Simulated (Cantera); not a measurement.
Source: NASA polynomial tables (part measured, part estimated), evaluated in Cantera. Values are per mole of reaction as written; species without (g) are pure solids or liquids, kept so even where they would boil at 1 bar.

TiCl4 → Cl2(g) + TiCl2, with ΔH° = 288.6 kJ and ΔS° = 57.7 J/K at 300 K.

Problem. How far is the shortcut ΔG° ≈ ΔH°(300 K) − T·ΔS°(300 K) from the full temperature-dependent value at 425, 435, 445, 455, 465, 475, 485, 495, 505, 515, 525 K?

Solution. 
```
T (K)  shortcut (kJ)  full (kJ)  difference (kJ)  difference in log10 K
-----  -------------  ---------  ---------------  ---------------------
425            264.1      265.0             -0.9                   0.11
435            263.5      264.6             -1.1                   0.13
445            262.9      264.1             -1.2                   0.14
455            262.3      263.7             -1.4                   0.16
465            261.8      263.3             -1.5                   0.17
475            261.2      262.9             -1.7                   0.19
485            260.6      262.5             -1.9                   0.20
495            260.0      262.1             -2.1                   0.22
505            259.5      261.7             -2.3                   0.23
515            258.9      261.3             -2.5                   0.25
525            258.3      261.0             -2.7                   0.26
```
The shortcut ignores the heat-capacity change of the reaction.
